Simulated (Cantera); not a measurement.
**Reactions in the system Al-N-O**

Cantera with NASA thermochemical tables; ideal gases at 1 bar, condensed phases pure. Values are per mole of reaction as written; species without (g) are pure solids or liquids, kept so even where they would boil at 1 bar.

Al + NO2(g) ⇌ 2 O(g) + AlN

| T (K) | ΔH° (kJ) | ΔS° (J/K) | ΔG° (kJ) | log10 K | condensed phases |
|---|---|---|---|---|---|
| 300 | 146.2 | 73.9 | 124.0 | -21.60 | Al(s), AlN(s) |
| 998 | 142.3 | 75.3 | 67.2 | -3.52 | Al(l), AlN(s) |
| 1048 | 142.6 | 75.6 | 63.4 | -3.16 | Al(l), AlN(s) |
| 1098 | 142.9 | 75.9 | 59.6 | -2.84 | Al(l), AlN(s) |
| 1148 | 143.2 | 76.1 | 55.8 | -2.54 | Al(l), AlN(s) |
| 1198 | 143.4 | 76.3 | 52.0 | -2.27 | Al(l), AlN(s) |
| 1248 | 143.7 | 76.5 | 48.2 | -2.02 | Al(l), AlN(s) |
| 1298 | 143.9 | 76.7 | 44.3 | -1.78 | Al(l), AlN(s) |
| 1348 | 144.2 | 76.9 | 40.5 | -1.57 | Al(l), AlN(s) |
| 1398 | 144.4 | 77.1 | 36.6 | -1.37 | Al(l), AlN(s) |
| 1448 | 144.6 | 77.2 | 32.8 | -1.18 | Al(l), AlN(s) |
